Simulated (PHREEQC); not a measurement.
PHREEQC input (ion-association model, wateq4f.dat):

```
SOLUTION 1
  temp 25
  units mol/kgw
  pH 7 charge
END
SELECTED_OUTPUT 1
  -reset false
  -pH true
  -pe true
  -ionic_strength true
  -water true
  -totals C Si C(-4) C(4)
  -molalities H+ CO3-2 H4SiO4 H3SiO4- H2SiO4-2 CO2 HCO3- O2 OH-
  -equilibrium_phases SiO2(a)
PRINT
  -reset false
USE solution 1
EQUILIBRIUM_PHASES 1
  SiO2(a) 0 0.5
  O2(g) -0.68 10
  CO2(g) -5 10
END
# ... the last block is repeated for the other 10 points of log pCO2 (atm)
```

Selected output (columns that matter, 11 of 11 rows; log pCO2 (atm) added in front):

```
log pCO2 (atm)	pH	mu	C	Si	m_H+	m_H4SiO4	m_CO2	m_OH-
-5	6.1745	6.698e-07	5.6698e-07	0.0019421	6.6979e-07	0.0019417	3.4046e-07	1.4974e-08
-4.5	6.0553	8.8145e-07	1.6211e-06	0.001942	8.8142e-07	0.0019417	1.0766e-06	1.1382e-08
-4	5.8711	1.3475e-06	4.5314e-06	0.0019419	1.3474e-06	0.0019417	3.4046e-06	7.4496e-09
-3.5	5.6469	2.259e-06	1.2893e-05	0.0019418	2.2589e-06	0.0019417	1.0766e-05	4.4471e-09
-3	5.4057	3.9384e-06	3.7908e-05	0.0019418	3.9383e-06	0.0019417	3.4045e-05	2.5536e-09
-2.5	5.1586	6.9626e-06	0.00011458	0.0019417	6.9626e-06	0.0019417	0.00010766	1.4466e-09
-2	4.9095	1.2368e-05	0.0003528	0.0019417	1.2368e-05	0.0019417	0.00034045	8.1605e-10
-1.5	4.6598	2.2008e-05	0.0010986	0.0019416	2.2008e-05	0.0019416	0.0010766	4.5983e-10
-1	4.4099	3.9198e-05	0.0034437	0.0019415	3.9198e-05	0.0019414	0.0034045	2.591e-10
-0.5	4.1599	6.9862e-05	0.010836	0.0019409	6.9862e-05	0.0019409	0.010766	1.4605e-10
0	3.91	0.0001246	0.034169	0.0019394	0.0001246	0.0019394	0.034045	8.2379e-11
```

Species that the database lacks are ignored.
